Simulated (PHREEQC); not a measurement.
Metal-bearing waste water (model solution)

Make-up at 25 °C: 11 mmol/kgw MnSO4, 11 mmol/kgw MgSO4, 1.4 mmol/kgw NaHCO3 and 31 mmol/kgw Na2SO4. Closed to the air; pH follows from the charge balance.

All values are PHREEQC results (ion-association model, phreeqc.dat), not measurements.

Give the saturation index SI = log(IAP/K) of Pyrochroite (Mn(OH)2), Rhodochrosite (MnCO3), before anything precipitates. Which could form?

Pyrochroite -3.44; Rhodochrosite +2.22. Supersaturated: Rhodochrosite. (pH 7.21.)
